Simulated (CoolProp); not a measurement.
A simple Rankine cycle with 1-butene: condensing at 325.15 K, boiler at 1.98 MPa, turbine inlet 393.5 K, turbine efficiency 0.9, pump efficiency 0.6, no recuperator. Each further row changes one setting.

Model: reference Helmholtz-energy equation of state, Lemmon 2005, in CoolProp. It is a short technical equation, of lower accuracy than the large ones.

```
case                             thermal efficiency (%)  net work (kJ/kg)  heat in (kJ/kg)  turbine exit temperature (K)  volume ratio over the turbine
-------------------------------  ----------------------  ----------------  ---------------  ----------------------------  -----------------------------
as stated                                          10.2              42.5              416                         349.2                           3.40
turbine inlet 413.5 K                              10.2              47.3              463                         371.5                           3.29
condensing temperature 317.15 K                    11.6              50.6              435                         342.5                           4.17
boiler pressure 1.39 MPa                            7.5              32.8              437                         365.4                           2.26
turbine efficiency 0.8                              9.0              37.3              416                         351.9                           3.44
```
